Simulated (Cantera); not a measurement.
**Reactions in the system Cs-H-O**

Source: NASA polynomial tables (part measured, part estimated), evaluated in Cantera. Values are per mole of reaction as written; species without (g) are pure solids or liquids, kept so even where they would boil at 1 bar.

4 CsOH ⇌ O₂(g) + 2 H₂O(g) + 4 Cs

```csv
T (K),ΔH° (kJ),ΔS° (J/K),ΔG° (kJ),log10 K,condensed phases
523,1144.9,453.4,907.8,-90.67,"CsOH(s), Cs(l)"
573,1139.4,443.4,885.4,-80.71,"CsOH(s), Cs(l)"
623,1116.0,403.6,864.5,-72.48,"CsOH(l), Cs(l)"
673,1110.9,395.8,844.6,-65.55,"CsOH(l), Cs(l)"
723,1105.9,388.5,825.0,-59.60,"CsOH(l), Cs(l)"
773,1100.9,381.9,805.7,-54.44,"CsOH(l), Cs(l)"
823,1095.9,375.7,786.8,-49.93,"CsOH(l), Cs(l)"
873,1091.1,369.9,768.1,-45.96,"CsOH(l), Cs(l)"
923,1086.3,364.7,749.8,-42.43,"CsOH(l), Cs(l)"
973,1081.7,359.8,731.6,-39.28,"CsOH(l), Cs(l)"
1023,1077.3,355.3,713.8,-36.44,"CsOH(l), Cs(l)"
```
